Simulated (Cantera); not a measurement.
A Cantera script and what it prints.

```python
import numpy as np
import cantera as ct

gas_names = """
    N2 TiCL4 CL2
""".split()
cond_names = """
    TiN(s) TiN(L)
""".split()


# ... load() reads the species with a 1 bar reference pressure and builds the phases ...
species = {s.name: s for s in load("nasa_gas.yaml", gas_names) + load("nasa_condensed.yaml", cond_names)}
# Each term lists the table entries of one substance; the one whose range holds T is used.
reactions = {
    'N2(g) + 2 TiCl4(g) = 4 Cl2(g) + 2 TiN':
        [(-1, ['N2']), (-2, ['TiCL4']), (4, ['CL2']), (2, ['TiN(s)', 'TiN(L)'])],
}


def pick(names, T):
    return next(species[n] for n in names if species[n].thermo.min_temp <= T <= species[n].thermo.max_temp)


results = []
for label, terms in reactions.items():
    print(label)
    print("     T/K   dH/kJ  dS/(J/K)   dG/kJ   log10 K")
    for T in [773, 823, 873, 923, 973, 1023, 1073]:
        used = [(nu, pick(names, T)) for nu, names in terms]
        dH = sum(nu * s.thermo.h(T) for nu, s in used) / 1e6
        dS = sum(nu * s.thermo.s(T) for nu, s in used) / 1e3
        dG = dH - T * dS / 1e3
        logK = -dG * 1e6 / (ct.gas_constant * T * np.log(10))
        results.append((label, T, dH, dS, dG, logK, [s.name for _, s in used]))
        print(f"{T:8g} {dH:8.1f} {dS:8.1f} {dG:8.1f} {logK:8.2f}")
```

It prints:

```
N2(g) + 2 TiCl4(g) = 4 Cl2(g) + 2 TiN
     T/K   dH/kJ  dS/(J/K)   dG/kJ   log10 K
     773    851.9     52.0    811.7   -54.85
     823    852.2     52.4    809.1   -51.35
     873    852.5     52.8    806.5   -48.25
     923    852.9     53.2    803.8   -45.49
     973    853.3     53.6    801.1   -43.01
    1023    853.7     54.0    798.5   -40.77
    1073    854.1     54.4    795.8   -38.74
```

Cantera with NASA thermochemical tables; ideal gases at 1 bar, condensed phases pure. TiN: taken at fixed stoichiometry. Condensed species are held in their standard states even where they would react or evaporate.
